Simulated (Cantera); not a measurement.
Predominance diagram of Cu at 1200 K against the partial pressures of O2 and H2O (log10, bar). Cantera with NASA thermochemical tables; ideal gases at 1 bar, condensed phases pure. Candidates: Cu(s), CuO(s), Cu(OH)2(s), Cu2O(s). Only these pure phases compete in this equilibrium. 

Question: Which phase is stable at these pairs, and which metal-bearing vapour leads over it? (-15.5, -1.2); (-2, -1.2); (-15.5, -12.5); (1, -7.5); (-0.5, -3.8); (-9.5, -5); (-11, 0)

Answer: 
| log p(O2) | log p(H2O) | phase | chief vapour | log p (bar) |
|---|---|---|---|---|
| -15.5 | -1.2 | Cu(s) | Cu | -7.9 |
| -2 | -1.2 | Cu2O(s) | Cu | -9.2 |
| -15.5 | -12.5 | Cu(s) | Cu | -7.9 |
| 1 | -7.5 | CuO(s) | CuO | -10.5 |
| -0.5 | -3.8 | CuO(s) | Cu | -9.8 |
| -9.5 | -5 | Cu(s) | Cu | -7.9 |
| -11 | 0 | Cu(s) | Cu | -7.9 |
